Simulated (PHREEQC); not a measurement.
PHREEQC input (ion-association model, wateq4f.dat):

```
SOLUTION 1
  temp 25
  units mol/kgw
  pH 7 charge
  I 0.24
  Cd 0.12
END
```

Output:

```
Initial solution 1.

-----------------------------Solution composition------------------------------

	Elements           Molality       Moles

	Cd                1.200e-01   1.200e-01
	I                 2.400e-01   2.400e-01

----------------------------Description of solution----------------------------

                                       pH  =   6.157      Charge balance
                                       pe  =   4.000
                        Activity of water  =   0.997
                 Ionic strength (mol/kgw)  =   8.473e-02
                       Mass of water (kg)  =   1.000e+00
                 Total alkalinity (eq/kg)  =   5.552e-17
                       Temperature (°C)  =  25.00
                  Electrical balance (eq)  =   2.623e-13
 Percent error, 100*(Cat-|An|)/(Cat+|An|)  =   0.00
                               Iterations  =   6
                                  Total H  = 1.110124e+02
                                  Total O  = 5.550622e+01

----------------------------Distribution of species----------------------------

                                               Log       Log       Log    mole V
   Species          Molality    Activity  Molality  Activity     Gamma  cm³/mol

   H+              8.372e-07   6.967e-07    -6.077    -6.157    -0.080      0.00
   OH-             1.850e-08   1.432e-08    -7.733    -7.844    -0.111     (0)
   H2O             5.551e+01   9.967e-01     1.744    -0.001     0.000     18.07
Cd            1.200e-01
   CdI2            5.944e-02   6.062e-02    -1.226    -1.217     0.008     (0)
   CdI+            4.847e-02   3.832e-02    -1.315    -1.417    -0.102     (0)
   Cd+2            1.209e-02   4.723e-03    -1.918    -2.326    -0.408     (0)
   CdOH+           7.109e-07   5.621e-07    -6.148    -6.250    -0.102     (0)
   Cd2OH+3         1.077e-07   1.300e-08    -6.968    -7.886    -0.918     (0)
   Cd(OH)2         4.235e-11   4.318e-11   -10.373   -10.365     0.008     (0)
   Cd(OH)3-        8.768e-18   6.932e-18   -17.057   -17.159    -0.102     (0)
   Cd(OH)4-2       2.262e-25   8.839e-26   -24.645   -25.054    -0.408     (0)
H(0)          6.739e-24
   H2              3.370e-24   3.436e-24   -23.472   -23.464     0.008     (0)
I             2.400e-01
   I-              7.264e-02   5.743e-02    -1.139    -1.241    -0.102     (0)
   CdI2            5.944e-02   6.062e-02    -1.226    -1.217     0.008     (0)
   CdI+            4.847e-02   3.832e-02    -1.315    -1.417    -0.102     (0)
O(0)          0.000e+00
   O2              0.000e+00   0.000e+00   -45.463   -45.455     0.008     (0)

------------------------------Saturation indices-------------------------------

  Phase               SI** log IAP   log K(298 K,   1 atm)

  Cd(gamma)       -23.92    -10.33   13.59  Cd
  Cd(OH)2          -3.66      9.99   13.65  Cd(OH)2
  Cd(OH)2(a)       -3.74      9.99   13.73  Cd(OH)2
  CdI2             -1.20     -4.81   -3.61  CdI2
  CdMetal         -23.82    -10.33   13.49  Cd
  H2(g)           -20.31    -23.46   -3.15  H2
  H2O(g)           -1.51     -0.00    1.51  H2O
  Monteponite      -3.78      9.99   13.77  CdO
  O2(g)           -42.56    -45.45   -2.89  O2

**For a gas, SI = log10(fugacity). Fugacity = pressure * phi / 1 atm.
  For ideal gases, phi = 1.
```

No solid was allowed to form. Rows of some solids may be left out of the saturation table. The pe isn't typed and stays at its default of 4, so the indices of metals, sulfur and redox gases mean little.
